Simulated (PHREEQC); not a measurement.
PHREEQC input (Pitzer model, pitzer.dat):

```
SOLUTION 1
  temp 15
  units mg/kgw
  pH 2.85
  Na 1830
  K 0.104
  Ca 231
  Mg 396
  Cl 1150
  S(6) 6890 as SO4
END
```

Output (species under 1e-08 mol/kgw left out):

```
Initial solution 1.

-----------------------------Solution composition------------------------------

	Elements           Molality       Moles

	Ca                5.763e-03   5.763e-03
	Cl                3.244e-02   3.244e-02
	K                 2.660e-06   2.660e-06
	Mg                1.629e-02   1.629e-02
	Na                7.960e-02   7.960e-02
	S(6)              7.172e-02   7.172e-02

----------------------------Description of solution----------------------------

                                       pH  =   2.850
                                       pe  =   4.000
    Specific Conductance (µS/cm,  15°C)  = 10858
                        Density (g/cm³)  =   1.00840
                               Volume (L)  =   1.00208
                        Activity of water  =   0.997
                 Ionic strength (mol/kgw)  =   2.415e-01
                       Mass of water (kg)  =   1.000e+00
                 Total alkalinity (eq/kg)  =  -4.181e-03
                       Temperature (°C)  =  15.00
                  Electrical balance (eq)  =  -4.799e-02
 Percent error, 100*(Cat-|An|)/(Cat+|An|)  = -16.02
                               Iterations  =   9
                         Gamma iterations  =   3
                      Osmotic coefficient  =   0.77454
                         Density of water  =   0.99910
                                  Total H  = 1.110166e+02
                                  Total O  = 5.579311e+01

----------------------------Distribution of species----------------------------

                                                    MacInnes  MacInnes
                                MacInnes       Log       Log       Log    mole V
   Species          Molality    Activity  Molality  Activity     Gamma  cm³/mol

   H+              2.081e-03   1.413e-03    -2.682    -2.850    -0.168      0.00
   H2O             5.551e+01   9.971e-01     1.744    -0.001     0.000     18.03
Ca            5.763e-03
   Ca+2            5.763e-03   1.034e-03    -2.239    -2.985    -0.746    -17.40
Cl            3.244e-02
   Cl-             3.244e-02   2.280e-02    -1.489    -1.642    -0.153     18.07
K             2.660e-06
   K+              2.660e-06   1.843e-06    -5.575    -5.734    -0.159      9.00
Mg            1.629e-02
   Mg+2            1.629e-02   3.602e-03    -1.788    -2.443    -0.655    -20.55
Na            7.960e-02
   Na+             7.960e-02   5.662e-02    -1.099    -1.247    -0.148     -1.45
S(6)          7.172e-02
   SO4-2           6.962e-02   1.464e-02    -1.157    -1.835    -0.677     15.26
   HSO4-           2.100e-03   1.499e-03    -2.678    -2.824    -0.146     39.84

------------------------------Saturation indices-------------------------------

  Phase               SI** log IAP   log K(288 K,   1 atm)

  Arcanite        -11.28    -13.30   -2.02  K2SO4
  Bischofite      -10.45     -5.73    4.72  MgCl2:6H2O
  Brucite         -14.43    -25.43  -11.00  Mg(OH)2
  Carnallite      -17.49    -13.11    4.37  KMgCl3:6H2O
  Epsomite         -2.36     -4.29   -1.93  MgSO4:7H2O
  Glaserite       -18.16    -22.12   -3.95  NaK3(SO4)2
  Glauberite       -3.87     -9.15   -5.28  Na2Ca(SO4)2
  Goergeyite       -7.40    -37.40  -30.00  K2Ca5(SO4)6H2O
  Gypsum           -0.22     -4.82   -4.60  CaSO4:2H2O
  H2O(g)           -1.77     -0.00    1.77  H2O
  Halite           -4.44     -2.89    1.56  NaCl
  Hexahydrite      -2.75     -4.29   -1.54  MgSO4:6H2O
  Kainite         -11.47    -11.66   -0.19  KMgClSO4:3H2O
  Kieserite        -4.17     -4.28   -0.11  MgSO4:H2O
  Leonhardite      -3.40     -4.28   -0.89  MgSO4:4H2O
  Leonite         -13.61    -17.59   -3.98  K2Mg(SO4)2:4H2O
  MgCl2_2H2O      -21.15     -5.73   15.42  MgCl2:2H2O
  MgCl2_4H2O      -12.91     -5.73    7.18  MgCl2:4H2O
  Mirabilite       -2.63     -4.34   -1.71  Na2SO4:10H2O
  Misenite        -65.01    -75.82  -10.81  K8H6(SO4)7
  Pentahydrite     -3.00     -4.28   -1.28  MgSO4:5H2O
  Polyhalite      -13.48    -27.22  -13.74  K2MgCa2(SO4)4:2H2O
  Portlandite     -20.78    -25.97   -5.19  Ca(OH)2
  Schoenite       -13.26    -17.59   -4.33  K2Mg(SO4)2:6H2O
  Sylvite          -8.16     -7.38    0.78  KCl
  Syngenite       -11.89    -18.12   -6.23  K2Ca(SO4)2:H2O
  Thenardite       -4.08     -4.33   -0.25  Na2SO4

**For a gas, SI = log10(fugacity). Fugacity = pressure * phi / 1 atm.
  For ideal gases, phi = 1.
```

No solid was allowed to form. Complexes and solids missing from the database can't appear. Rows of some solids may be left out of the saturation table. The pe isn't typed and stays at its default of 4, so the indices of metals, sulfur and redox gases mean little. Solids whose constants lack an enthalpy keep their 25 °C log K in the table.
